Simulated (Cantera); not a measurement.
A Cantera script and what it prints.

```python
import numpy as np
import cantera as ct

gas_names = """
    C CCL CCL2 CCL3 CCL4 CH CHCL CHCL3 CH2 CH2CL2 CH3 CH3CL CH4 C2 C2CL2 C2CL4 C2CL6 C2H C2HCL
    C2H2,acetylene C2H2,vinylidene C2H3,vinyl C2H4 C2H5 C2H6 C3 C3H3,propargyl C3H4,allene C3H4,propyne
    C3H4,cyclo- C3H5,allyl C3H6,propylene C3H6,cyclo- C3H7,n-propyl C3H7,i-propyl C3H8 C4 C4H2
    C4H4,1,3-cyclo- C4H6,butadiene C4H6,2-butyne C4H6,cyclo- C4H8,1-butene C4H8,cis2-buten
    C4H8,tr2-butene C4H8,isobutene C4H8,cyclo- C4H9,n-butyl C4H9,i-butyl C4H9,s-butyl C4H9,t-butyl
    C4H10,isobutane C4H10,n-butane C5 C5H6,1,3cyclo- C5H8,cyclo- C5H10,1-pentene C5H10,cyclo-
    C5H11,pentyl C5H11,t-pentyl C5H12,n-pentane C5H12,i-pentane CH3C(CH3)2CH3 C6H2 C6H5,phenyl C6H6
    C6H10,cyclo- C6H12,1-hexene C6H12,cyclo- C6H13,n-hexyl C7H7,benzyl C7H8 C7H14,1-heptene
    C7H15,n-heptyl C7H16,n-heptane C8H8,styrene C8H10,ethylbenz C8H16,1-octene C8H17,n-octyl
    C8H18,isooctane C8H18,n-octane C9H19,n-nonyl C10H8,naphthale C10H21,n-decyl C12H9,o-bipheny
    C12H10,bipheny CL CL2 H HCL H2 Ti TiCL TiCL2 TiCL3 TiCL4
""".split()
cond_names = """
    C(gr) C6H6(L) C7H8(L) C8H18(L),n-octa Ti(a) Ti(b) Ti(L) TiC(s) TiC(L) TiCL2(s) TiCL3(s) TiCL4(L)
""".split()


def load(file, names, dense=False):
    # The tables refer to 1 bar. Condensed volumes are neglected.
    table = {s.name: s for s in ct.Species.list_from_file(file)}
    out = []
    for n in names:
        d = dict(table[n].input_data)
        d["thermo"] = dict(d["thermo"], **{"reference-pressure": 1e5})
        if dense:
            d["equation-of-state"] = {"model": "constant-volume", "density": "1e6 g/cm^3"}
        out.append(ct.Species.from_dict(d))
    return out


gas = ct.Solution(thermo="ideal-gas", species=load("nasa_gas.yaml", gas_names))
cond = {s.name: ct.Solution(thermo="fixed-stoichiometry", species=[s], name=s.name)
        for s in load("nasa_condensed.yaml", cond_names, dense=True)}
atoms = {
    'TiCl4': {'Ti': 1, 'CL': 4},
    'CH4': {'C': 1, 'H': 4},
}
top_T = {'C(gr)': 4500, 'TiCL2(s)': 1300, 'TiCL3(s)': 1000}  # K; cautious upper limits of use, not melting points


def equilibrate(T, P, feed):
    n = {}
    for name, mol in feed.items():
        for a, k in atoms[name].items():
            n[a] = n.get(a, 0.0) + k * mol
    gas.TPX = T, P, n
    mass = sum(n.values()) * gas.mean_molecular_weight
    gas.equilibrate("TP")
    valid = [c for c in cond.values() if c.min_temp <= T <= top_T.get(c.name, c.max_temp)]
    mix = ct.Mixture([(gas, mass / gas.mean_molecular_weight)] + [(c, 0.0) for c in valid])
    mix.T, mix.P = T, P
    mix.equilibrate("TP", solver="vcs", rtol=1e-11, max_steps=5000)
    return mix


results = []
feed = {'TiCl4': 1, 'CH4': 9.5}  # mol
T = 2200  # K
P = 99  # Pa
mix = equilibrate(T, P, feed)
results.append((T, P, feed, dict(zip(mix.species_names, mix.species_moles))))
print(gas.report(threshold=0.001))
for i in range(1, mix.n_phases):
    print(f"{mix.phase(i).name:16s} {mix.phase_moles(i):12.5e} mol")
```

Output:

```
       temperature   2200 K
          pressure   99 Pa
           density   4.2761e-05 kg/m^3
  mean mol. weight   7.9008 kg/kmol
   phase of matter   gas

                          1 kg             1 kmol
                     ---------------   ---------------
          enthalpy        9.9318e+06        7.8469e+07  J
   internal energy        7.6166e+06        6.0177e+07  J
           entropy             33061        2.6121e+05  J/K
    Gibbs function       -6.2803e+07       -4.9619e+08  J
 heat capacity c_p            4141.8             32723  J/K
 heat capacity c_v            3089.4             24409  J/K

                      mass frac. Y      mole frac. X     chem. pot. / RT
                     ---------------   ---------------   ---------------
    C2H2,acetylene         0.0057173         0.0017348           -33.042
                CL           0.10648          0.023731           -26.945
                 H           0.01879           0.14728           -13.548
               HCL           0.69178           0.14991           -40.493
                H2           0.17274           0.67698           -27.096
     [  +91 minor]         0.0044934        0.00036091

C(gr)             8.42693e+00 mol
Ti(L)             0.00000e+00 mol
TiC(s)            9.92245e-01 mol
TiCL4(L)          0.00000e+00 mol
```

Method: chemical equilibrium by Gibbs-energy minimisation in Cantera with the NASA 1993 tables (ideal gas, pure condensed phases). The tables' values for TiCl2 are old estimates; treat these amounts as uncertain. TiC: taken at fixed stoichiometry.
